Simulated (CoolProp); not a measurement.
Acetone at 298.15 K and 0.00736 MPa is throttled through a valve to 0.00358 MPa with no heat exchange. Each further row changes one setting.

Computed with CoolProp (reference Helmholtz-energy equation of state, Lemmon 2006). It is a short technical equation, of lower accuracy than the large ones.

```tsv
case	temperature change (K)	final density (kg/m³)
as stated	___	___
outlet pressure 0.00107 MPa	___	___
outlet pressure 0.00465 MPa	___	___
```

Task: What belongs in the gaps?

Result: 
- as stated, temperature change (K): -0.5
- as stated, final density (kg/m³): 0.0843
- outlet pressure 0.00107 MPa, temperature change (K): -0.9
- outlet pressure 0.00107 MPa, final density (kg/m³): 0.0252
- outlet pressure 0.00465 MPa, temperature change (K): -0.4
- outlet pressure 0.00465 MPa, final density (kg/m³): 0.109
